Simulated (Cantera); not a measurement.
Reactions in the system F-H-K

Source: NASA polynomial tables (part measured, part estimated), evaluated in Cantera. Values are per mole of reaction as written; species without (g) are pure solids or liquids, kept so even where they would boil at 1 bar.

K(g) + 2 F(g) + H(g) ⇌ KHF2

```tsv
T (K)	ΔH° (kJ)	ΔS° (J/K)	ΔG° (kJ)	log10 K	condensed phases
300	-1397.1	-488.5	-1250.5	217.73	KHF2(s)
2625	-1335.3	-418.0	-238.0	4.74	KHF2(l)
2700	-1333.8	-417.5	-206.6	4.00	KHF2(l)
2775	-1332.3	-416.9	-175.3	3.30	KHF2(l)
2850	-1330.8	-416.4	-144.1	2.64	KHF2(l)
2925	-1329.3	-415.9	-112.9	2.02	KHF2(l)
3000	-1327.9	-415.4	-81.7	1.42	KHF2(l)
```
